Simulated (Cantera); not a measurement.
What does this Cantera script print?

```python
import numpy as np
import cantera as ct

gas = ct.Solution("gri30.yaml")
gas.TPX = 1775, 101325, {'C2H4': 1, 'O2': 4.55, 'N2': 17.1}
reactor = ct.IdealGasConstPressureReactor(gas, energy="on", clone=False)
net = ct.ReactorNet([reactor])
net.rtol, net.atol = 1e-08, 1e-16
show = ['C2H4', 'O2', 'CH4', 'C2H2', 'NO', 'H2', 'HO2']
times = np.geomspace(1e-06, 0.6, 12)

steps = ct.SolutionArray(gas, extra=["t"])
rows = []
print(f"{'t/s':>10s}{'T/K':>9s}{'P/Pa':>11s}" + "".join(f"{s:>11s}" for s in show))
for t in times:
    while net.time < t:
        t_next = net.step()
        steps.append(gas.state, t=t_next)
    rows.append([np.interp(t, steps.t, y) for y in (steps.T, steps.P, *steps(*show).X.T)])
    print(f"{t:10.3e}{rows[-1][0]:9.1f}{rows[-1][1]:11.4g}" + "".join(f"{x:11.3e}" for x in rows[-1][2:]))
rate = np.gradient(steps.T, steps.t)
print("integrator steps:", len(steps.t))
if steps.T.max() > steps.T[0] + 200:
    print(f"time of steepest temperature rise: {steps.t[rate.argmax()]:.4e} s")
gas.TPX = 1775, 101325, {'C2H4': 1, 'O2': 4.55, 'N2': 17.1}
gas.equilibrate("HP")
print(f"equilibrium (HP): T = {gas.T:.1f} K  " + "  ".join(f"{s} {gas[s].X[0]:.3e}" for s in show))
```

It prints:

```
       t/s      T/K       P/Pa       C2H4         O2        CH4       C2H2         NO         H2        HO2
 1.000e-06   1774.9  1.013e+05  4.413e-02  2.009e-01  5.207e-10  2.092e-05  1.652e-14  2.100e-05  1.231e-07
 3.352e-06   1774.7  1.013e+05  4.407e-02  2.009e-01  4.199e-08  7.120e-05  5.504e-13  7.333e-05  3.355e-06
 1.123e-05   1808.5  1.013e+05  3.377e-02  1.896e-01  1.137e-04  1.546e-03  8.164e-09  4.243e-03  1.159e-03
 3.766e-05   2461.8  1.013e+05  1.698e-24  7.469e-02  3.810e-17  3.365e-19  1.007e-04  8.394e-03  5.798e-06
 1.262e-04   2612.4  1.013e+05  1.458e-25  7.355e-02  2.626e-17  5.630e-20  6.979e-04  6.962e-03  6.303e-06
 4.231e-04   2758.6  1.013e+05  1.566e-25  7.138e-02  4.674e-17  1.103e-19  3.590e-03  5.225e-03  9.417e-06
 1.418e-03   2766.3  1.013e+05  1.602e-25  6.782e-02  5.137e-17  1.143e-19  1.127e-02  5.034e-03  9.483e-06
 4.753e-03   2760.0  1.013e+05  1.600e-25  6.483e-02  5.211e-17  1.115e-19  1.797e-02  5.024e-03  9.080e-06
 1.593e-02   2759.4  1.013e+05  1.600e-25  6.459e-02  5.217e-17  1.113e-19  1.851e-02  5.024e-03  9.048e-06
 5.340e-02   2759.4  1.013e+05  1.600e-25  6.459e-02  5.217e-17  1.113e-19  1.851e-02  5.024e-03  9.048e-06
 1.790e-01   2759.4  1.013e+05  1.600e-25  6.459e-02  5.217e-17  1.113e-19  1.851e-02  5.024e-03  9.048e-06
 6.000e-01   2759.4  1.013e+05  1.600e-25  6.459e-02  5.217e-17  1.113e-19  1.851e-02  5.024e-03  9.048e-06
integrator steps: 1517
time of steepest temperature rise: 1.5145e-05 s
equilibrium (HP): T = 2759.4 K  C2H4 1.909e-25  O2 6.459e-02  CH4 7.504e-17  C2H2 1.189e-19  NO 1.851e-02  H2 5.024e-03  HO2 9.048e-06
```

Model: GRI-Mech 3.0 (53 species, 325 reactions), integrated in Cantera. GRI-Mech 3.0 was tuned for natural gas; its chemistry of ethylene as a main component is partial and can be far from experiment.
